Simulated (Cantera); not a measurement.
## FeS + H2 + N2 (hydrogen reduction and annealing atmospheres)

Feed: 1 mol FeS, 3.1 mol H2, a varied amount of N2, equilibrated at 10.0 Torr.

Cantera equilibrium calculation (NASA polynomials, part measured and part estimated; ideal gas, pure solids and liquids). Candidate condensed phases: Fe, FeS, FeS2, S; 16 gas species. Metal and sulfide melt together well below either melting point, which pure phases cannot show. Mutual solubility and eutectic melting of coexisting phases are not modelled. FeS: taken at fixed stoichiometry. Kinetics and transport are ignored.

Stable condensed phases:

```
T in K \ n(N2) in mol
         4.6 5.7 7.1 8.7  11  13  17  21  25  31  39  48
   1975    A   A   A   A   A   A   A   A   A   A   A   B
   1875    A   A   A   A   A   A   A   A   A   A   A   A
   1775    C   C   C   C   C   A   A   A   A   A   A   A
   1675    C   C   C   C   C   C   C   C   C   C   C   A
   1575    C   C   C   C   C   C   C   C   C   C   C   C
   1475    C   C   C   C   C   C   C   C   C   C   C   C
   1375    C   C   C   C   C   C   C   C   C   C   C   C
   1275    C   C   C   C   C   C   C   C   C   C   C   C
   1175    C   C   C   C   C   C   C   C   C   C   C   C
   1075    C   C   C   C   C   C   C   C   C   C   C   C
    975    C   C   C   C   C   C   C   C   C   C   C   C
```

A: Fe; B: gas only; C: Fe + FeS.
